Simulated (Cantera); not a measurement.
What does this Cantera script print?

```python
import numpy as np
import cantera as ct

gas = ct.Solution("gri30.yaml")
gas.TPX = 375, 1000000, {'C2H6': 1, 'O2': 5.07, 'N2': 19.1}
flame = ct.FreeFlame(gas, width=0.008)
flame.set_refine_criteria(ratio=3, slope=0.08, curve=0.16)
flame.transport_model = "mixture-averaged"
flame.solve(loglevel=0, auto=True)
flame.transport_model = "multicomponent"
flame.soret_enabled = True
flame.solve(loglevel=0, refine_grid=True)
z, T = flame.grid, flame.T
thick = (T[-1] - T[0]) / np.gradient(T, z).max()
show = ['C2H6', 'O2', 'CH2O', 'CO', 'NO2', 'CO2']
print(f"laminar burning velocity  {flame.velocity[0] * 100:.3f} cm/s")
print(f"burnt temperature         {T[-1]:.1f} K")
print(f"thermal thickness         {thick * 1e3:.4f} mm")
print(f"grid points               {len(z)}")
z0 = z[flame.heat_release_rate.argmax()]
print(f"{'z/mm':>9s}{'T/K':>9s}{'u/(m/s)':>9s}" + "".join(f"{s:>11s}" for s in show))
rows = []
for k in (-3, -2, -1.5, -1, -0.5, -0.25, 0, 0.25, 0.5, 1, 2, 4, 8):
    zz = z0 + k * thick
    rows.append([k * thick, np.interp(zz, z, T), np.interp(zz, z, flame.velocity),
                 *(np.interp(zz, z, flame.X[gas.species_index(s)]) for s in show)])
    print(f"{rows[-1][0] * 1e3:9.3f}{rows[-1][1]:9.1f}{rows[-1][2]:9.3f}" + "".join(f"{x:11.3e}" for x in rows[-1][3:]))
```

It prints:

```
laminar burning velocity  14.941 cm/s
burnt temperature         1924.4 K
thermal thickness         0.1012 mm
grid points               144
     z/mm      T/K  u/(m/s)       C2H6         O2       CH2O         CO        NO2        CO2
   -0.304    376.4    0.150  3.973e-02  2.013e-01  2.441e-07  1.798e-05  8.620e-10  8.043e-06
   -0.202    383.6    0.153  3.972e-02  2.009e-01  2.085e-06  1.164e-04  6.650e-09  6.930e-05
   -0.152    409.4    0.163  3.956e-02  1.991e-01  1.166e-05  4.896e-04  3.330e-08  3.918e-04
   -0.101    534.1    0.214  3.767e-02  1.892e-01  8.142e-05  2.460e-03  1.994e-07  2.785e-03
   -0.051    941.3    0.382  2.564e-02  1.524e-01  4.181e-04  9.913e-03  7.428e-07  1.463e-02
   -0.025   1284.3    0.526  1.119e-02  1.180e-01  7.466e-04  1.711e-02  6.625e-07  2.764e-02
    0.000   1636.8    0.674  3.870e-04  8.234e-02  2.938e-04  2.263e-02  8.180e-08  4.582e-02
    0.025   1791.9    0.735  1.528e-07  6.805e-02  8.711e-06  1.424e-02  3.313e-08  6.165e-02
    0.051   1852.5    0.757  3.173e-11  6.384e-02  1.817e-07  7.378e-03  3.844e-08  6.970e-02
    0.101   1897.8    0.773  4.233e-16  6.135e-02  4.637e-10  2.500e-03  4.279e-08  7.523e-02
    0.202   1918.4    0.780  3.315e-16  6.050e-02  1.175e-12  5.666e-04  3.253e-08  7.739e-02
    0.405   1923.7    0.782  6.419e-17  6.035e-02  2.480e-13  1.204e-04  2.273e-08  7.788e-02
    0.810   1924.4    0.782  8.477e-18  6.033e-02  1.458e-13  7.101e-05  2.281e-08  7.794e-02
```

Detailed kinetics in Cantera: GRI-Mech 3.0 (53 species, 325 reactions). Burning velocities carry a grid error of a few per cent, more on coarse grids.
